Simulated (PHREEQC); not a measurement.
Model water analysis in mg/kgw, 20 °C, pH 3.67, pe 11.8:

```json
[
 {"constituent": "Na", "mg/kgw": "403"},
 {"constituent": "K", "mg/kgw": "111"},
 {"constituent": "Ca", "mg/kgw": "270"},
 {"constituent": "Mg", "mg/kgw": "22.8"},
 {"constituent": "Cl", "mg/kgw": "443"},
 {"constituent": "S(6) as SO4", "mg/kgw": "1180"},
 {"constituent": "Mn(2)", "mg/kgw": "0.904"},
 {"constituent": "Zn", "mg/kgw": "7.03"},
 {"constituent": "Cu(2)", "mg/kgw": "3.24"},
 {"constituent": "N(5) as NO3", "mg/kgw": "0.419"}
]
```

Valence states are taken as typed.

Computed with PHREEQC (ion-association model, phreeqc.dat).

Question: Give the saturation index SI = log(IAP/K) of Halite (NaCl), Sylvite (KCl), Gypsum (CaSO4:2H2O), before anything precipitates. Which could form?

Answer: Halite -5.40; Sylvite -5.51; Gypsum -0.39. All of them are undersaturated. (pH 3.67.)
